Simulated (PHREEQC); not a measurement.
PHREEQC input (ion-association model, wateq4f.dat):

```
SOLUTION 1
  temp 25
  units mmol/kgw
  pH 7 charge
  K 27.1
  Si 13
END
```

Output:

```
Initial solution 1.

-----------------------------Solution composition------------------------------

	Elements           Molality       Moles

	K                 2.710e-02   2.710e-02
	Si                1.300e-02   1.300e-02

----------------------------Description of solution----------------------------

                                       pH  =  12.036      Charge balance
                                       pe  =   4.000
                        Activity of water  =   0.999
                 Ionic strength (mol/kgw)  =   2.844e-02
                       Mass of water (kg)  =   1.000e+00
                 Total alkalinity (eq/kg)  =   2.710e-02
                       Temperature (°C)  =  25.00
                  Electrical balance (eq)  =  -6.027e-14
 Percent error, 100*(Cat-|An|)/(Cat+|An|)  =  -0.00
                               Iterations  =   8
                                  Total H  = 1.110630e+02
                                  Total O  = 5.557104e+01

----------------------------Distribution of species----------------------------

                                               Log       Log       Log    mole V
   Species          Molality    Activity  Molality  Activity     Gamma  cm³/mol

   OH-             1.282e-02   1.086e-02    -1.892    -1.964    -0.072     (0)
   H+              1.051e-12   9.209e-13   -11.978   -12.036    -0.057      0.00
   H2O             5.551e+01   9.991e-01     1.744    -0.000     0.000     18.07
H(0)          1.193e-35
   H2              5.965e-36   6.004e-36   -35.224   -35.222     0.003     (0)
K             2.710e-02
   K+              2.710e-02   2.298e-02    -1.567    -1.639    -0.072     (0)
O(0)          2.294e-22
   O2              1.147e-22   1.154e-22   -21.940   -21.938     0.003     (0)
Si            1.300e-02
   H3SiO4-         1.160e-02   9.862e-03    -1.936    -2.006    -0.070     (0)
   H2SiO4-2        1.340e-03   7.285e-04    -2.873    -3.138    -0.265     (0)
   H4SiO4          6.119e-05   6.160e-05    -4.213    -4.210     0.003     (0)

------------------------------Saturation indices-------------------------------

  Phase               SI** log IAP   log K(298 K,   1 atm)

  Chalcedony       -0.66     -4.21   -3.55  SiO2
  Cristobalite     -0.62     -4.21   -3.59  SiO2
  H2(g)           -32.07    -35.22   -3.15  H2
  H2O(g)           -1.51     -0.00    1.51  H2O
  O2(g)           -19.05    -21.94   -2.89  O2
  Quartz           -0.23     -4.21   -3.98  SiO2
  Silicagel        -1.19     -4.21   -3.02  SiO2
  SiO2(a)          -1.50     -4.21   -2.71  SiO2

**For a gas, SI = log10(fugacity). Fugacity = pressure * phi / 1 atm.
  For ideal gases, phi = 1.
```

No solid was allowed to form. Rows of some solids may be left out of the saturation table. The pe isn't typed and stays at its default of 4, so the indices of metals, sulfur and redox gases mean little.
